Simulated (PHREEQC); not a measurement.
PHREEQC input (Pitzer model, pitzer.dat):

```
SOLUTION 1
  temp 25
  units mol/kgw
  pH 7 charge
  K 2.4
END
```

Output (species under 1e-08 mol/kgw left out):

```
Initial solution 1.

-----------------------------Solution composition------------------------------

	Elements           Molality       Moles

	K                 2.400e+00   2.400e+00

----------------------------Description of solution----------------------------

                                       pH  =  14.513      Charge balance
                                       pe  =   4.000
    Specific Conductance (µS/cm,  25°C)  = 325635
                        Density (g/cm³)  =   1.10367
                               Volume (L)  =   1.02807
                        Activity of water  =   0.905
                 Ionic strength (mol/kgw)  =   2.400e+00
                       Mass of water (kg)  =   1.000e+00
                 Total alkalinity (eq/kg)  =   2.400e+00
                       Temperature (°C)  =  25.00
                  Electrical balance (eq)  =  -6.832e-09
 Percent error, 100*(Cat-|An|)/(Cat+|An|)  =  -0.00
                               Iterations  =  14
                         Gamma iterations  =   4
                      Osmotic coefficient  =   1.15767
                         Density of water  =   0.99704
                                  Total H  = 1.134124e+02
                                  Total O  = 5.790622e+01

----------------------------Distribution of species----------------------------

                                                    MacInnes  MacInnes
                                MacInnes       Log       Log       Log    mole V
   Species          Molality    Activity  Molality  Activity     Gamma  cm³/mol

   OH-             2.400e+00   2.983e+00     0.380     0.475     0.094     -0.06
   H2O             5.551e+01   9.047e-01     1.744    -0.043     0.000     18.07
K             2.400e+00
   K+              2.400e+00   1.666e+00     0.380     0.222    -0.159     10.52

------------------------------Saturation indices-------------------------------

  Phase               SI** log IAP   log K(298 K,   1 atm)

  H2O(g)           -1.55     -0.04    1.50  H2O

**For a gas, SI = log10(fugacity). Fugacity = pressure * phi / 1 atm.
  For ideal gases, phi = 1.
```

Precipitation was switched off in this run. In brines, pH and single-ion activities rest on the MacInnes convention. Rows of some solids may be left out of the saturation table. The pe isn't typed and stays at its default of 4, so the indices of metals, sulfur and redox gases mean little.
